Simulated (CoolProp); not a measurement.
The fluid at 293.15 K and 0.771 MPa is throttled through a valve to 0.128 MPa with no heat exchange. The same conditions are run with several fluids, on thermodynamics alone (safety and materials aside).

The numbers come from the reference Helmholtz-energy equation of state of each fluid (ethylene: Smukala 2000; nitrogen: Span 2000; R1123: Akasaka 2020; nitrous oxide: Lemmon 2006; oxygen: Schmidt 1985) in CoolProp.

| fluid | temperature change (K) | final density (kg/m³) |
|---|---|---|
| ethylene | … | 1.52 |
| nitrogen | -1.4 | … |
| R1123 | … | … |
| nitrous oxide | … | … |
| oxygen | … | … |

Complete the blanks.


- ethylene, temperature change (K): -7.1
- nitrogen, final density (kg/m³): 1.48
- R1123, temperature change (K): -9.7
- R1123, final density (kg/m³): 4.53
- nitrous oxide, temperature change (K): -7.6
- nitrous oxide, final density (kg/m³): 2.39
- oxygen, temperature change (K): -1.8
- oxygen, final density (kg/m³): 1.69
